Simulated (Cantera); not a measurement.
Predominance diagram of Ca at 1150 K against the partial pressures of O2 and Cl2 (log10, bar). Cantera with NASA thermochemical tables; ideal gases at 1 bar, condensed phases pure. Candidates: Ca(l), CaCl2(l), CaO(s). Only these pure phases compete in this equilibrium. Not in the tables: oxide halides.

Q: Which phase is stable at these pairs, and which metal-bearing vapour leads over it? (-7.8, -9.5); (-31, 0); (-20.2, -9.5); (-23.2, -28.5); (-10.8, -19); (-10.8, -4.8); (-6.2, -4.8)

A: 
```csv
log p(O2),log p(Cl2),phase,chief vapour,log p (bar)
-7.8,-9.5,CaO(s),CaCl2,-6.4
-31,0,CaCl2(l),CaCl2,-5.7
-20.2,-9.5,CaCl2(l),CaCl2,-5.7
-23.2,-28.5,CaO(s),Ca,-14.2
-10.8,-19,CaO(s),CaCl2,-14.4
-10.8,-4.8,CaCl2(l),CaCl2,-5.7
-6.2,-4.8,CaCl2(l),CaCl2,-5.7
```
